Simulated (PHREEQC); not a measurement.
PHREEQC input (ion-association model, phreeqc.dat):

```
SOLUTION 1
  temp 25
  units mmol/kgw
  pH 7 charge
  F 34.68
  K 12
  Si 0.28
  N(-3) 0.56
  Cl 1.1
END
```

Output (species under 1e-08 mol/kgw left out):

```
Initial solution 1.

-----------------------------Solution composition------------------------------

	Elements           Molality       Moles

	Cl                1.100e-03   1.100e-03
	F                 3.468e-02   3.468e-02
	K                 1.200e-02   1.200e-02
	N(-3)             5.600e-04   5.600e-04
	Si                2.800e-04   2.800e-04

----------------------------Description of solution----------------------------

                                       pH  =   2.885      Charge balance
                                       pe  =   4.000
    Specific Conductance (µS/cm,  25°C)  = 1973
                        Density (g/cm³)  =   0.99785
                               Volume (L)  =   1.00337
                        Activity of water  =   0.999
                 Ionic strength (mol/kgw)  =   1.429e-02
                       Mass of water (kg)  =   1.000e+00
                 Total alkalinity (eq/kg)  =  -2.322e-02
                       Temperature (°C)  =  25.00
                  Electrical balance (eq)  =   3.361e-18
 Percent error, 100*(Cat-|An|)/(Cat+|An|)  =   0.00
                               Iterations  =  11
                                  Total H  = 1.110368e+02
                                  Total O  = 5.550622e+01

----------------------------Distribution of species----------------------------

                                               Log       Log       Log    mole V
   Species          Molality    Activity  Molality  Activity     Gamma  cm³/mol

   H+              1.447e-03   1.305e-03    -2.839    -2.885    -0.045      0.00
   H2O             5.551e+01   9.992e-01     1.744    -0.000     0.000     18.07
Cl            1.100e-03
   Cl-             1.100e-03   9.734e-04    -2.959    -3.012    -0.053     18.16
F             3.468e-02
   HF              1.978e-02   1.985e-02    -1.704    -1.702     0.001     12.50
   F-              1.148e-02   1.014e-02    -1.940    -1.994    -0.054     -1.23
   HF2-            8.712e-04   7.724e-04    -3.060    -3.112    -0.052     22.14
   SiF6-2          2.800e-04   1.751e-04    -3.553    -3.757    -0.204     42.90
K             1.200e-02
   K+              1.200e-02   1.061e-02    -1.921    -1.974    -0.053      9.08
N(-3)         5.600e-04
   NH4+            5.600e-04   4.928e-04    -3.252    -3.307    -0.056     18.04
Si            2.800e-04
   SiF6-2          2.800e-04   1.751e-04    -3.553    -3.757    -0.204     42.90

------------------------------Saturation indices-------------------------------

  Phase               SI** log IAP   log K(298 K,   1 atm)

  Chalcedony       -6.89    -10.44   -3.55  SiO2
  H2(g)           -13.82    -16.92   -3.10  H2
  H2O(g)           -1.50     -0.00    1.50  H2O
  NH3(g)          -11.46     -9.67    1.80  NH3
  O2(g)           -55.65    -58.54   -2.89  O2
  Quartz           -6.46    -10.44   -3.98  SiO2
  SiO2(a)          -7.72    -10.44   -2.71  SiO2
  Sylvite          -5.89     -4.99    0.90  KCl

**For a gas, SI = log10(fugacity). Fugacity = pressure * phi / 1 atm.
  For ideal gases, phi = 1.
```

No solid was allowed to form. SiF6-2 is the database's only silicon fluoride. Rows of some solids may be left out of the saturation table. The pe isn't typed and stays at its default of 4, so the indices of metals, sulfur and redox gases mean little. The printed conductance leaves out ions that have no diffusion coefficient in the database.
